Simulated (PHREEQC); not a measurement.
Make-up at 25 °C: 0.0017 mol CaSO4, 0.11 mol Fe2(SO4)3 and 0.0018 mol AgF per kg of water. Closed to the air; pH follows from the charge balance.

All values are PHREEQC results (ion-association model, wateq4f.dat), not measurements.

Q: Give the saturation index SI = log(IAP/K) of Fluorite (CaF2), Hematite (Fe2O3), Goethite (FeOOH), Gypsum (CaSO4:2H2O), Fe(OH)3(a) (Fe(OH)3), before anything precipitates. Which could form?

A: Fluorite -5.57; Hematite +12.17; Goethite +5.08; Gypsum -0.79; Fe(OH)3(a) -0.81. Supersaturated: Hematite, Goethite. (pH 2.45.)

Fluoro complexes past AlF4- and FeF3 are missing from the database.
